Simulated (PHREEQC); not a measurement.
PHREEQC input (ion-association model, wateq4f.dat):

```
SOLUTION 1
  temp 25
  units mol/kgw
  pH 7 charge
  I 0.052
  C(4) 0.00017
  Li 0.00034
END
```

Output (species under 1e-08 mol/kgw left out):

```
Initial solution 1.

-----------------------------Solution composition------------------------------

	Elements           Molality       Moles

	C(4)              1.700e-04   1.700e-04
	I                 5.200e-02   5.200e-02
	Li                3.400e-04   3.400e-04

----------------------------Description of solution----------------------------

                                       pH  =   1.356      Charge balance
                                       pe  =   4.000
                        Activity of water  =   0.998
                 Ionic strength (mol/kgw)  =   5.200e-02
                       Mass of water (kg)  =   1.000e+00
                 Total alkalinity (eq/kg)  =  -5.166e-02
                       Total CO2 (mol/kg)  =   1.700e-04
                       Temperature (°C)  =  25.00
                  Electrical balance (eq)  =   2.449e-17
 Percent error, 100*(Cat-|An|)/(Cat+|An|)  =   0.00
                               Iterations  =  10
                                  Total H  = 1.110641e+02
                                  Total O  = 5.550656e+01

----------------------------Distribution of species----------------------------

                                               Log       Log       Log    mole V
   Species          Molality    Activity  Molality  Activity     Gamma  cm³/mol

   H+              5.166e-02   4.402e-02    -1.287    -1.356    -0.069      0.00
   H2O             5.551e+01   9.982e-01     1.744    -0.001     0.000     18.07
C(4)          1.700e-04
   CO2             1.700e-04   1.720e-04    -3.770    -3.764     0.005     (0)
I             5.200e-02
   I-              5.200e-02   4.258e-02    -1.284    -1.371    -0.087     (0)
Li            3.400e-04
   Li+             3.400e-04   2.826e-04    -3.469    -3.549    -0.080     (0)

------------------------------Saturation indices-------------------------------

  Phase               SI** log IAP   log K(298 K,   1 atm)

  CO2(g)           -2.30     -3.76   -1.47  CO2
  H2(g)           -10.71    -13.86   -3.15  H2
  H2O(g)           -1.51     -0.00    1.51  H2O
  O2(g)           -61.76    -64.66   -2.89  O2

**For a gas, SI = log10(fugacity). Fugacity = pressure * phi / 1 atm.
  For ideal gases, phi = 1.
```

Precipitation was switched off in this run. Complexes and solids missing from the database can't appear. Rows of some solids may be left out of the saturation table. The pe isn't typed and stays at its default of 4, so the indices of metals, sulfur and redox gases mean little.
